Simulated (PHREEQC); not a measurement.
0.1 mol of Quartz (SiO2) reacts with 1 kg of water at 40 °C by the database's rate law, with 18 m² per mol, salt factor 1. Oxygen alone is held at its pressure in air (log pO2 = -0.68). The system is closed to CO2. Nothing may precipitate in this run.

Base run: PHREEQC, ion-association model, phreeqc.dat. Each further column changes one thing. The table gives dissolved Si (mol/kgw).

```csv
time (s),base,surface area ten times larger,temperature from 40 to 55 °C
3000,6.24e-10,6.24e-9,3.03e-9
7540,1.57e-9,1.57e-8,7.62e-9
11900,2.48e-9,2.48e-8,1.20e-8
30000,6.24e-9,6.24e-8,3.03e-8
75400,1.57e-8,1.57e-7,7.62e-8
119000,2.48e-8,2.47e-7,1.20e-7
300000,6.24e-8,6.23e-7,3.03e-7
754000,1.57e-7,1.56e-6,7.61e-7
1190000,2.47e-7,2.46e-6,1.20e-6
3000000,6.23e-7,6.13e-6,3.01e-6
```

At this temperature some constants are extrapolated from 25 °C, and those without enthalpy data are left unchanged.
